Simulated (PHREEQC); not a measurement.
Part of a PHREEQC output (ion-association model, phreeqc.dat) (species under 1e-09 mol/kgw left out):

```
Initial solution 1.

-----------------------------Solution composition------------------------------

	Elements           Molality       Moles

	F                 1.638e-01   1.638e-01
	N(-3)             6.900e-02   6.900e-02
	P                 5.200e-04   5.200e-04
	S(6)              2.500e-04   2.500e-04
	Si                4.300e-03   4.300e-03

----------------------------Description of solution----------------------------

                                       pH  =   2.901      Charge balance
                                       pe  =   4.000
    Specific Conductance (µS/cm,  20°C)  = 6339
                        Density (g/cm³)  =   1.00038
                               Volume (L)  =   1.00425
                        Activity of water  =   0.997
                 Ionic strength (mol/kgw)  =   7.491e-02
                       Mass of water (kg)  =   1.000e+00
                 Total alkalinity (eq/kg)  =  -9.582e-02
                       Temperature (°C)  =  20.00
                  Electrical balance (eq)  =   5.187e-13
 Percent error, 100*(Cat-|An|)/(Cat+|An|)  =   0.00
                               Iterations  =  15
                                  Total H  = 1.113681e+02
                                  Total O  = 5.550930e+01

----------------------------Distribution of species----------------------------

                                               Log       Log       Log    mole V
   Species          Molality    Activity  Molality  Activity     Gamma  cm³/mol

   H+              1.497e-03   1.255e-03    -2.825    -2.901    -0.077      0.00
   H2O             5.551e+01   9.966e-01     1.744    -0.001     0.000     18.05
F             1.638e-01
   HF              6.526e-02   6.640e-02    -1.185    -1.178     0.007     12.26
   F-              4.916e-02   3.857e-02    -1.308    -1.414    -0.105     -1.17
   HF2-            1.179e-02   9.423e-03    -1.928    -2.026    -0.097     22.03
   SiF6-2          4.300e-03   1.783e-03    -2.367    -2.749    -0.382     43.10
N(-3)         6.900e-02
   NH4+            6.894e-02   5.314e-02    -1.162    -1.275    -0.113     17.97
   NH4SO4-         6.257e-05   5.001e-05    -4.204    -4.301    -0.097     36.45
   NH3             1.656e-08   1.685e-08    -7.781    -7.773     0.007     24.19
P             5.200e-04
   H2PO4-          4.570e-04   3.687e-04    -3.340    -3.433    -0.093     33.62
   H3PO4           6.300e-05   6.410e-05    -4.201    -4.193     0.007     47.12
   HPO4-2          4.275e-08   1.773e-08    -7.369    -7.751    -0.382      7.73
S(6)          2.500e-04
   SO4-2           1.774e-04   7.306e-05    -3.751    -4.136    -0.385     14.67
   NH4SO4-         6.257e-05   5.001e-05    -4.204    -4.301    -0.097     36.45
   HSO4-           1.002e-05   8.010e-06    -4.999    -5.096    -0.097     40.12
Si            4.300e-03
   SiF6-2          4.300e-03   1.783e-03    -2.367    -2.749    -0.382     43.10

------------------------------Saturation indices-------------------------------

  Phase               SI** log IAP   log K(293 K,   1 atm)

  Chalcedony       -9.44    -13.05   -3.61  SiO2
  H2(g)           -13.84    -16.93   -3.09  H2
  H2O(g)           -1.64     -0.00    1.63  H2O
  NH3(g)           -9.68     -7.77    1.90  NH3
  O2(g)           -57.31    -60.16   -2.85  O2
  Quartz           -8.99    -13.05   -4.06  SiO2
  SiO2(a)         -10.29    -13.05   -2.75  SiO2

**For a gas, SI = log10(fugacity). Fugacity = pressure * phi / 1 atm.
  For ideal gases, phi = 1.
```

### Question
What share of the S does its main species hold, and what mean charge does dissolved S carry?

### Answer
SO4-2 holds 71 % of the S; over all its species the charge per S is -1.71.

Precipitation was switched off in this run. SiF6-2 is the database's only silicon fluoride. Rows of some solids may be left out of the saturation table. The pe isn't typed and stays at its default of 4, so the indices of metals, sulfur and redox gases mean little. The printed conductance leaves out ions that have no diffusion coefficient in the database.
